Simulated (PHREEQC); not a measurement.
0.15 g of hydrous ferric oxide (600 m²/g; 0.2 weak and 0.005 strong sites per Fe, Dzombak-Morel constants, diffuse double layer) in 1 kg of water with 0.05 mol/kgw of an inert sodium salt, at 25 °C; the pH is set by adding NaOH or the inert anion's acid. O2 is buffered at 0.21 atm. The system is closed to CO2. No solid was allowed to form.

Base run: PHREEQC, ion-association model, wateq4f.dat. Each further column changes one thing. The table gives surface charge σ (C/m²).

```json
[
 {"pH": "3", "base": "0.357", "background salt from 0.05 to 0.005 mol/kgw": "0.303", "oxide from 0.15 to 0.75 g/kgw": "0.357", "0.001 mol/kgw NaAsO2 added": "0.155"},
 {"pH": "4", "base": "0.294", "background salt from 0.05 to 0.005 mol/kgw": "0.183", "oxide from 0.15 to 0.75 g/kgw": "0.294", "0.001 mol/kgw NaAsO2 added": "0.082"},
 {"pH": "4.5", "base": "0.238", "background salt from 0.05 to 0.005 mol/kgw": "0.131", "oxide from 0.15 to 0.75 g/kgw": "0.239", "0.001 mol/kgw NaAsO2 added": "0.058"},
 {"pH": "5.5", "base": "0.130", "background salt from 0.05 to 0.005 mol/kgw": "0.060", "oxide from 0.15 to 0.75 g/kgw": "0.130", "0.001 mol/kgw NaAsO2 added": "0.027"},
 {"pH": "6", "base": "0.089", "background salt from 0.05 to 0.005 mol/kgw": "0.038", "oxide from 0.15 to 0.75 g/kgw": "0.089", "0.001 mol/kgw NaAsO2 added": "0.018"},
 {"pH": "7", "base": "0.034", "background salt from 0.05 to 0.005 mol/kgw": "0.013", "oxide from 0.15 to 0.75 g/kgw": "0.034", "0.001 mol/kgw NaAsO2 added": "0.007"},
 {"pH": "8", "base": "0.003", "background salt from 0.05 to 0.005 mol/kgw": "0.001", "oxide from 0.15 to 0.75 g/kgw": "0.003", "0.001 mol/kgw NaAsO2 added": "0.001"},
 {"pH": "8.5", "base": "-0.010", "background salt from 0.05 to 0.005 mol/kgw": "-0.004", "oxide from 0.15 to 0.75 g/kgw": "-0.010", "0.001 mol/kgw NaAsO2 added": "-0.002"},
 {"pH": "9.5", "base": "-0.046", "background salt from 0.05 to 0.005 mol/kgw": "-0.018", "oxide from 0.15 to 0.75 g/kgw": "-0.046", "0.001 mol/kgw NaAsO2 added": "-0.015"},
 {"pH": "10", "base": "-0.074", "background salt from 0.05 to 0.005 mol/kgw": "-0.030", "oxide from 0.15 to 0.75 g/kgw": "-0.074", "0.001 mol/kgw NaAsO2 added": "-0.032"},
 {"pH": "11", "base": "-0.158", "background salt from 0.05 to 0.005 mol/kgw": "-0.081", "oxide from 0.15 to 0.75 g/kgw": "-0.159", "0.001 mol/kgw NaAsO2 added": "-0.115"}
]
```

The oxide is taken as insoluble; below pH 4 it would dissolve.
